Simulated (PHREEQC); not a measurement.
PHREEQC input (ion-association model, wateq4f.dat):

```
SOLUTION 1
  temp 25
  units mol/kgw
  pH 7 charge
  S(6) 0.000726
  Fe(2) 3.6e-05
  Na 0.00062
END
```

Output (species under 1e-10 mol/kgw left out):

```
Initial solution 1.

-----------------------------Solution composition------------------------------

	Elements           Molality       Moles

	Fe(2)             3.600e-05   3.600e-05
	Na                6.200e-04   6.200e-04
	S(6)              7.260e-04   7.260e-04

----------------------------Description of solution----------------------------

                                       pH  =   3.163      Charge balance
                                       pe  =   4.000
                        Activity of water  =   1.000
                 Ionic strength (mol/kgw)  =   2.121e-03
                       Mass of water (kg)  =   1.000e+00
                 Total alkalinity (eq/kg)  =  -7.600e-04
                       Temperature (°C)  =  25.00
                  Electrical balance (eq)  =  -8.606e-16
 Percent error, 100*(Cat-|An|)/(Cat+|An|)  =  -0.00
                               Iterations  =   6
                                  Total H  = 1.110132e+02
                                  Total O  = 5.550912e+01

----------------------------Distribution of species----------------------------

                                               Log       Log       Log    mole V
   Species          Molality    Activity  Molality  Activity     Gamma  cm³/mol

   H+              7.208e-04   6.873e-04    -3.142    -3.163    -0.021      0.00
   H2O             5.551e+01   1.000e+00     1.744    -0.000     0.000     18.07
Fe(2)         3.600e-05
   Fe+2            3.328e-05   2.729e-05    -4.478    -4.564    -0.086     (0)
   FeSO4           2.706e-06   2.708e-06    -5.568    -5.567     0.000     (0)
   FeHSO4+         1.287e-08   1.223e-08    -7.890    -7.912    -0.022     (0)
Na            6.200e-04
   Na+             6.183e-04   5.877e-04    -3.209    -3.231    -0.022     (0)
   NaSO4-          1.728e-06   1.643e-06    -5.763    -5.784    -0.022     (0)
S(6)          7.260e-04
   SO4-2           6.823e-04   5.579e-04    -3.166    -3.253    -0.087     (0)
   HSO4-           3.922e-05   3.728e-05    -4.407    -4.429    -0.022     (0)
   FeSO4           2.706e-06   2.708e-06    -5.568    -5.567     0.000     (0)
   NaSO4-          1.728e-06   1.643e-06    -5.763    -5.784    -0.022     (0)
   FeHSO4+         1.287e-08   1.223e-08    -7.890    -7.912    -0.022     (0)

------------------------------Saturation indices-------------------------------

  Phase               SI** log IAP   log K(298 K,   1 atm)

  H2(g)           -14.33    -17.48   -3.15  H2
  H2O(g)           -1.51     -0.00    1.51  H2O
  Melanterite      -5.61     -7.82   -2.21  FeSO4:7H2O
  Mirabilite       -8.60     -9.72   -1.11  Na2SO4:10H2O
  O2(g)           -54.54    -57.43   -2.89  O2
  Thenardite       -9.54     -9.72   -0.18  Na2SO4

**For a gas, SI = log10(fugacity). Fugacity = pressure * phi / 1 atm.
  For ideal gases, phi = 1.
```

No solid was allowed to form. Rows of some solids may be left out of the saturation table. The pe isn't typed and stays at its default of 4, so the indices of metals, sulfur and redox gases mean little.
